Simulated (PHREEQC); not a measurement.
Na2CO3 is added in steps, without added water, to 1 kg of water holding 2.9 mmol/kgw HF, 11 mmol/kgw NH4HF2, 0.36 mmol/kgw H2SiF6 and 0.062 mmol/kgw HCl, at 25 °C. Oxygen is held at 0.21 atm. The system is closed to CO2. Only these solids could form: SiO2(a), Halite, Nahcolite, Natron.

Base run: PHREEQC, ion-association model, wateq4f.dat. Each further column changes one thing. The table gives pH.

```tsv
Na2CO3 added (mol)	base	temperature from 25 to 75 °C	NH4HF2 from 0.011 to 0.0011 mol/kgw	diluted 100-fold with water	no solid may form
0	3.06	3.42	2.87	3.93	3.06
0.008438	5.41	5.42	9.41	10.88	5.41
0.01519	7.38	7.04	10.02	10.99	7.38
0.02363	9.13	8.12	10.26	11.06	9.13
0.03037	9.45	8.55	10.37	11.09	9.45
0.03881	9.66	8.82	10.46	11.13	9.66
0.04556	9.77	8.95	10.51	11.15	9.77
0.054	9.87	9.05	10.56	11.17	9.87
```

Carbamate, which ammonia and carbonate form, is missing from the database. SiF6-2 is the database's only silicon fluoride. Away from 25 °C the constants follow the database's enthalpies or fits; those with neither stay at their 25 °C values.
